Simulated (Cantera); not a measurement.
Cantera run:

```python
import numpy as np
import cantera as ct

gas_names = """
    C CF CF2 CF3 CF4 C2 C2F2 C2F4 C3 C4 C5 F F2
""".split()
cond_names = """
    C(gr)
""".split()


# ... load() reads the species with a 1 bar reference pressure and builds the phases ...
atoms = {
    'CF4': {'C': 1, 'F': 4},
    'F2': {'F': 2},
}
top_T = {'C(gr)': 4500}  # K; cautious upper limits of use, not melting points


# ... equilibrate(T, P, feed) seeds the gas with the atoms and calls Mixture.equilibrate('TP', solver="vcs", rtol=1e-11, max_steps=5000) ...
results = []
feed = {'CF4': 1, 'F2': 0.14}  # mol
P = 4400  # Pa
for T in [1475, 1625, 1775, 1925, 2075, 2225, 2375, 2525, 2675, 2825, 2975, 3125, 3275, 3425]:
    mix = equilibrate(T, P, feed)
    results.append((T, P, feed, dict(zip(mix.species_names, mix.species_moles))))

top = {s: max(r[3][s] / sum(r[3][g] for g in gas_names) for r in results) for s in gas_names}
cols = sorted((s for s in top if top[s] > 1e-06), key=lambda s: -top[s])[:5]
seen = [c for c in cond_names if any(r[3].get(c, 0) > 1e-12 for r in results)]
print("log10 of partial pressures in bar; condensed amounts in mol")
print(f"{'T/K':>10s}" + "".join(f"{s[:9]:>10s}" for s in cols + seen))
for T, P, feed, n in results:
    ng = sum(n[g] for g in gas_names)
    print(f"{T:10.4g}" + "".join(f"{np.log10(max(n[s] / ng * P / 1e5, 1e-99)):10.3f}" for s in cols)
          + "".join(f"{n.get(c, 0):10.4g}" for c in seen))
```

Output:

```
log10 of partial pressures in bar; condensed amounts in mol
       T/K         F       CF4       CF2        CF        C3     C(gr)
      1475    -2.018    -1.464   -13.746   -22.860   -69.106         0
      1625    -2.017    -1.464   -10.766   -18.173   -53.989         0
      1775    -2.017    -1.464    -8.291   -14.279   -41.424         0
      1925    -2.016    -1.464    -6.203   -10.994   -30.821         0
      2075    -2.013    -1.466    -4.429    -8.197   -21.803         0
      2225    -1.950    -1.500    -3.047    -5.991   -14.815         0
      2375    -1.745    -1.691    -2.302    -4.674   -10.992         0
      2525    -1.574    -2.213    -1.984    -3.844    -8.588         0
      2675    -1.520    -3.091    -1.918    -3.224    -6.505         0
      2825    -1.507    -4.049    -1.965    -2.742    -4.756         0
      2975    -1.485    -5.017    -2.135    -2.445    -3.623   0.01195
      3125    -1.458    -6.034    -2.446    -2.341    -3.113         0
      3275    -1.439    -7.077    -2.837    -2.350    -2.940         0
      3425    -1.431    -8.099    -3.247    -2.403    -2.893         0
```

These are equilibrium values from Cantera (NASA tables, ideal gas, pure condensed phases), not measurements of a reactor. Gases not in the tables: C2F6 and larger saturated fluorocarbons.
